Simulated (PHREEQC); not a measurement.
Predominance of Mn at 25 °C: total Mn 3e-06 mol/kgw, Cl 0.014, in an inert sodium salt; pH is set by adding NaOH or an inert acid, and the ionic strength runs from 0.052 to 0.19 mol/kgw over the map. No CO2 enters from the air. The second axis is pe, inside the stability field of water, with full redox equilibrium. Only these solids could form: Pyrochroite, Pyrolusite, Manganite, Hausmannite, Bixbyite.  Each point names the form that holds most of the Mn.

The numbers come from PHREEQC with the ion-association model, wateq4f.dat.

**Question.** Which form predominates at each of these points? (1) pH 13, pe 0 (Eh 0.00 V); (2) pH 8, pe 11 (Eh 0.65 V); (3) pH 13, pe -9 (Eh -0.53 V); (4) pH 6, pe 5 (Eh 0.30 V); (5) pH 13, pe -8 (Eh -0.47 V); (6) pH 1, pe 14 (Eh 0.83 V); (7) pH 11, pe 1 (Eh 0.06 V).

**Answer.** (1) Hausmannite (solid); (2) Pyrolusite (solid); (3) Pyrochroite (solid); (4) Mn+2; (5) Pyrochroite (solid); (6) Mn+2; (7) Hausmannite (solid).

Phases and species missing from the database can't appear, and slow reactions may keep a real system off this map.  Bromine and chlorine redox is not in the database.
